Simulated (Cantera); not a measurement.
What does this Cantera script print?

```python
import numpy as np
import cantera as ct

gas_names = """
    C CN CO CO2 C2 CCN CNC C2N2 C2O C3 C3O2 C4 C4N2 C5 N NCO NO NO2 NO3 N2 N2O O O2 O3 Si SiC SiC2 SiN
    SiO SiO2 Si2 Si2C Si2N Si3
""".split()
cond_names = """
    C(gr) Si(cr) Si(L) SiC(b) SiO2(Lqz) SiO2(hqz) SiO2(L) Si2N2O(s) Si3N4(a)
""".split()


# ... load() reads the species with a 1 bar reference pressure and builds the phases ...
atoms = {
    'Si': {'Si': 1},
    'CO2': {'C': 1, 'O': 2},
    'N2': {'N': 2},
}
top_T = {'C(gr)': 4500, 'SiC(b)': 3050, 'Si2N2O(s)': 2100, 'Si3N4(a)': 2400}  # K; cautious upper limits of use, not melting points


# ... equilibrate(T, P, feed) seeds the gas with the atoms and calls Mixture.equilibrate('TP', solver="vcs", rtol=1e-11, max_steps=5000) ...
results = []
P = 133.322  # Pa
for T in [950, 1000, 1050, 1100, 1150, 1200, 1250, 1300, 1350, 1400]:
    for m in [0.077, 0.1, 0.14, 0.19, 0.26, 0.36, 0.49, 0.66, 0.9, 1.2, 1.7]:
        feed = {'Si': 1, 'CO2': m, 'N2': 2.2}  # mol
        mix = equilibrate(T, P, feed)
        results.append((T, P, feed, dict(zip(mix.species_names, mix.species_moles))))

for T, P, feed, n in results:
    print(f"{T:7g} {feed['CO2']:10.4g}  " + (" + ".join(c for c in cond_names if n.get(c, 0) > 1e-12) or "gas only"))
```

Result:

```
    950      0.077  C(gr) + Si2N2O(s) + Si3N4(a)
    950        0.1  C(gr) + Si2N2O(s) + Si3N4(a)
    950       0.14  C(gr) + Si2N2O(s) + Si3N4(a)
    950       0.19  C(gr) + Si2N2O(s) + Si3N4(a)
    950       0.26  C(gr) + SiO2(hqz) + Si2N2O(s)
    950       0.36  C(gr) + SiO2(hqz) + Si2N2O(s)
    950       0.49  C(gr) + SiO2(hqz) + Si2N2O(s)
    950       0.66  C(gr) + SiO2(hqz) + Si2N2O(s)
    950        0.9  C(gr) + SiO2(hqz) + Si2N2O(s)
    950        1.2  C(gr) + SiO2(hqz)
    950        1.7  C(gr) + SiO2(hqz)
   1000      0.077  C(gr) + Si2N2O(s) + Si3N4(a)
   1000        0.1  C(gr) + Si2N2O(s) + Si3N4(a)
   1000       0.14  C(gr) + Si2N2O(s) + Si3N4(a)
   1000       0.19  C(gr) + Si2N2O(s) + Si3N4(a)
   1000       0.26  C(gr) + Si2N2O(s)
   1000       0.36  C(gr) + SiO2(hqz) + Si2N2O(s)
   1000       0.49  C(gr) + SiO2(hqz) + Si2N2O(s)
   1000       0.66  C(gr) + SiO2(hqz) + Si2N2O(s)
   1000        0.9  C(gr) + SiO2(hqz) + Si2N2O(s)
   1000        1.2  C(gr) + SiO2(hqz)
   1000        1.7  C(gr) + SiO2(hqz)
   1050      0.077  C(gr) + Si2N2O(s) + Si3N4(a)
   1050        0.1  C(gr) + Si2N2O(s) + Si3N4(a)
   1050       0.14  C(gr) + Si2N2O(s) + Si3N4(a)
   1050       0.19  C(gr) + Si2N2O(s) + Si3N4(a)
   1050       0.26  C(gr) + Si2N2O(s)
   1050       0.36  C(gr) + SiO2(hqz) + Si2N2O(s)
   1050       0.49  C(gr) + SiO2(hqz) + Si2N2O(s)
   1050       0.66  C(gr) + SiO2(hqz) + Si2N2O(s)
   1050        0.9  C(gr) + SiO2(hqz) + Si2N2O(s)
   1050        1.2  C(gr) + SiO2(hqz)
   1050        1.7  C(gr) + SiO2(hqz)
   1100      0.077  C(gr) + Si2N2O(s) + Si3N4(a)
   1100        0.1  C(gr) + Si2N2O(s) + Si3N4(a)
   1100       0.14  C(gr) + Si2N2O(s) + Si3N4(a)
   1100       0.19  C(gr) + Si2N2O(s) + Si3N4(a)
   1100       0.26  C(gr) + Si2N2O(s)
   1100       0.36  C(gr) + Si2N2O(s)
   1100       0.49  C(gr) + SiO2(hqz) + Si2N2O(s)
   1100       0.66  C(gr) + SiO2(hqz) + Si2N2O(s)
   1100        0.9  C(gr) + SiO2(hqz) + Si2N2O(s)
   1100        1.2  C(gr) + SiO2(hqz) + Si2N2O(s)
   1100        1.7  C(gr) + SiO2(hqz)
   1150      0.077  C(gr) + Si2N2O(s) + Si3N4(a)
   1150        0.1  C(gr) + Si2N2O(s) + Si3N4(a)
   1150       0.14  C(gr) + Si2N2O(s) + Si3N4(a)
   1150       0.19  C(gr) + Si2N2O(s) + Si3N4(a)
   1150       0.26  C(gr) + Si2N2O(s)
   1150       0.36  C(gr) + Si2N2O(s)
   1150       0.49  C(gr) + Si2N2O(s)
   1150       0.66  SiO2(hqz) + Si2N2O(s)
   1150        0.9  SiO2(hqz) + Si2N2O(s)
   1150        1.2  SiO2(hqz) + Si2N2O(s)
   1150        1.7  C(gr) + SiO2(hqz) + Si2N2O(s)
   1200      0.077  C(gr) + Si2N2O(s) + Si3N4(a)
   1200        0.1  C(gr) + Si2N2O(s) + Si3N4(a)
   1200       0.14  C(gr) + Si2N2O(s) + Si3N4(a)
   1200       0.19  C(gr) + Si2N2O(s) + Si3N4(a)
   1200       0.26  C(gr) + Si2N2O(s)
   1200       0.36  C(gr) + Si2N2O(s)
   1200       0.49  C(gr) + Si2N2O(s)
   1200       0.66  SiO2(hqz) + Si2N2O(s)
   1200        0.9  SiO2(hqz) + Si2N2O(s)
   1200        1.2  SiO2(hqz) + Si2N2O(s)
   1200        1.7  SiO2(hqz) + Si2N2O(s)
   1250      0.077  C(gr) + Si2N2O(s) + Si3N4(a)
   1250        0.1  C(gr) + Si2N2O(s) + Si3N4(a)
   1250       0.14  C(gr) + Si2N2O(s) + Si3N4(a)
   1250       0.19  C(gr) + Si2N2O(s) + Si3N4(a)
   1250       0.26  C(gr) + Si2N2O(s)
   1250       0.36  C(gr) + Si2N2O(s)
   1250       0.49  C(gr) + Si2N2O(s)
   1250       0.66  SiO2(hqz) + Si2N2O(s)
   1250        0.9  SiO2(hqz) + Si2N2O(s)
   1250        1.2  SiO2(hqz) + Si2N2O(s)
   1250        1.7  SiO2(hqz) + Si2N2O(s)
   1300      0.077  SiC(b) + Si2N2O(s) + Si3N4(a)
   1300        0.1  SiC(b) + Si2N2O(s) + Si3N4(a)
   1300       0.14  SiC(b) + Si2N2O(s) + Si3N4(a)
   1300       0.19  SiC(b) + Si2N2O(s) + Si3N4(a)
   1300       0.26  C(gr) + Si2N2O(s)
   1300       0.36  C(gr) + Si2N2O(s)
   1300       0.49  C(gr) + Si2N2O(s)
   1300       0.66  SiO2(hqz) + Si2N2O(s)
   1300        0.9  SiO2(hqz) + Si2N2O(s)
   1300        1.2  SiO2(hqz) + Si2N2O(s)
   1300        1.7  SiO2(hqz) + Si2N2O(s)
   1350      0.077  SiC(b) + Si2N2O(s) + Si3N4(a)
   1350        0.1  SiC(b) + Si2N2O(s) + Si3N4(a)
   1350       0.14  SiC(b) + Si2N2O(s) + Si3N4(a)
   1350       0.19  SiC(b) + Si2N2O(s) + Si3N4(a)
   1350       0.26  C(gr) + Si2N2O(s)
   1350       0.36  C(gr) + Si2N2O(s)
   1350       0.49  C(gr) + Si2N2O(s)
   1350       0.66  SiO2(hqz) + Si2N2O(s)
   1350        0.9  SiO2(hqz) + Si2N2O(s)
   1350        1.2  SiO2(hqz) + Si2N2O(s)
   1350        1.7  SiO2(hqz) + Si2N2O(s)
   1400      0.077  SiC(b) + Si2N2O(s) + Si3N4(a)
   1400        0.1  SiC(b) + Si2N2O(s) + Si3N4(a)
   1400       0.14  SiC(b) + Si2N2O(s) + Si3N4(a)
   1400       0.19  SiC(b) + Si2N2O(s) + Si3N4(a)
   1400       0.26  C(gr) + SiC(b) + Si2N2O(s)
   1400       0.36  C(gr) + Si2N2O(s)
   1400       0.49  C(gr) + Si2N2O(s)
   1400       0.66  SiO2(hqz) + Si2N2O(s)
   1400        0.9  SiO2(hqz) + Si2N2O(s)
   1400        1.2  SiO2(hqz) + Si2N2O(s)
   1400        1.7  SiO2(hqz) + Si2N2O(s)
```

Cantera equilibrium calculation (NASA polynomials, part measured and part estimated; ideal gas, pure solids and liquids). N2 is the only nitrogen source here; it is nearly inert below about 1500 K, so the nitride shown seldom forms there in practice. Mutual solubility and eutectic melting of coexisting phases are not modelled. The tables hold silica as quartz up to 1696 K and as liquid above; real silica turns to tridymite and cristobalite and melts near 1996 K.
